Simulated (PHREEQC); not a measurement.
PHREEQC input (Pitzer model, pitzer.dat):

```
SOLUTION 1
  temp 25
  units mol/kgw
  pH 7 charge
  C(4) 0.83
  Na 1.66
  Cl 0.79
  K 0.79
END
```

Output (species under 1e-10 mol/kgw left out):

```
Initial solution 1.

-----------------------------Solution composition------------------------------

	Elements           Molality       Moles

	C(4)              8.300e-01   8.300e-01
	Cl                7.900e-01   7.900e-01
	K                 7.900e-01   7.900e-01
	Na                1.660e+00   1.660e+00

----------------------------Description of solution----------------------------

                                       pH  =  11.661      Charge balance
                                       pe  =   4.000
    Specific Conductance (µS/cm,  25°C)  = 113330
                        Density (g/cm³)  =   1.11122
                               Volume (L)  =   1.03217
                        Activity of water  =   0.942
                 Ionic strength (mol/kgw)  =   3.274e+00
                       Mass of water (kg)  =   1.000e+00
                 Total alkalinity (eq/kg)  =   1.660e+00
                       Total CO2 (mol/kg)  =   8.300e-01
                       Temperature (°C)  =  25.00
                  Electrical balance (eq)  =  -2.957e-08
 Percent error, 100*(Cat-|An|)/(Cat+|An|)  =  -0.00
                               Iterations  =  16
                         Gamma iterations  =   4
                      Osmotic coefficient  =   0.80823
                         Density of water  =   0.99704
                                  Total H  = 1.110242e+02
                                  Total O  = 5.800209e+01

----------------------------Distribution of species----------------------------

                                                    MacInnes  MacInnes
                                MacInnes       Log       Log       Log    mole V
   Species          Molality    Activity  Molality  Activity     Gamma  cm³/mol

   OH-             5.875e-03   4.368e-03    -2.231    -2.360    -0.129      1.14
   H2O             5.551e+01   9.424e-01     1.744    -0.026     0.000     18.07
C(4)          8.300e-01
   CO3-2           8.241e-01   4.956e-02    -0.084    -1.305    -1.221      4.80
   HCO3-           5.874e-03   2.364e-03    -2.231    -2.626    -0.395     31.84
   CO2             8.432e-09   1.202e-08    -8.074    -7.920     0.154     34.43
Cl            7.900e-01
   Cl-             7.900e-01   4.512e-01    -0.102    -0.346    -0.243     19.61
K             7.900e-01
   K+              7.900e-01   4.344e-01    -0.102    -0.362    -0.260     10.92
Na            1.660e+00
   Na+             1.660e+00   8.273e-01     0.220    -0.082    -0.302      0.56

------------------------------Saturation indices-------------------------------

  Phase               SI** log IAP   log K(298 K,   1 atm)

  CO2(g)           -6.45     -7.92   -1.47  CO2
  H2O(g)           -1.53     -0.03    1.50  H2O
  Halite           -2.01     -0.43    1.58  NaCl
  Kalicinite       -3.39    -13.33   -9.94  KHCO3
  Nahcolite        -2.31    -13.05  -10.74  NaHCO3
  Natron           -0.90     -1.73   -0.82  Na2CO3:10H2O
  Sylvite          -1.61     -0.71    0.90  KCl
  Trona            -3.19    -14.57  -11.38  Na3H(CO3)2:2H2O

**For a gas, SI = log10(fugacity). Fugacity = pressure * phi / 1 atm.
  For ideal gases, phi = 1.
```

This is a speciation only: nothing precipitates in the calculation. In brines, pH and single-ion activities rest on the MacInnes convention. Rows of some solids may be left out of the saturation table. The pe isn't typed and stays at its default of 4, so the indices of metals, sulfur and redox gases mean little.
